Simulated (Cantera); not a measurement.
Standard-state values (1 bar) from the NASA 1993 polynomials, evaluated with Cantera. Values are per mole of reaction as written; species without (g) are pure solids or liquids, kept so even where they would boil at 1 bar.

2 CrN + 3 NO₂(g) ⇌ 2 CrO₃(g) + 5 N(g), with ΔH° = 1909.6 kJ and ΔS° = 504.0 J/K at 300 K.

How far is the shortcut ΔG° ≈ ΔH°(300 K) − T·ΔS°(300 K) from the full temperature-dependent value at 1025, 1075, 1125, 1175, 1225, 1275 K?


```
T (K)  shortcut (kJ)  full (kJ)  difference (kJ)  difference in log10 K
-----  -------------  ---------  ---------------  ---------------------
1025          1393.1     1388.4              4.7                  -0.24
1075          1367.9     1362.8              5.1                  -0.25
1125          1342.7     1337.2              5.5                  -0.26
1175          1317.5     1311.6              5.9                  -0.26
1225          1292.3     1286.0              6.3                  -0.27
1275          1267.1     1260.4              6.6                  -0.27
```
The shortcut ignores the heat-capacity change of the reaction.
